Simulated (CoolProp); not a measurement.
A single-stage vapour-compression cycle with the fluid: evaporating at 281.15 K (dew point), condensing at 342.15 K (bubble point), superheat 10 K, subcooling 8 K, compressor efficiency 0.6, no pressure losses. The same conditions are run with several fluids, on thermodynamics alone (safety and materials aside).

Values from CoolProp's reference Helmholtz-energy equation of state of each fluid (n-pentane: Thol 2019; R1233zd(E): Akasaka 2022; R1234yf: Lemmon 2022; R141b: Lemmon 2006; isopentane: Lemmon 2006; fluoroethane (R161): Wu 2012).

```tsv
fluid	cooling COP	pressure ratio	discharge temperature (K)	refrigerating effect (kJ/kg)	volumetric capacity (kJ/m³)
n-pentane	2.27	7.94	362.2	270	285
R1233zd(E)	2.27	7.33	373.5	143	538
R1234yf	1.87	4.87	362.1	91.3	1970
R141b	2.37	7.91	388.6	180	353
isopentane	2.24	7.19	359.4	251	369
fluoroethane (R161)	2.08	4.66	397.1	256	3190
```
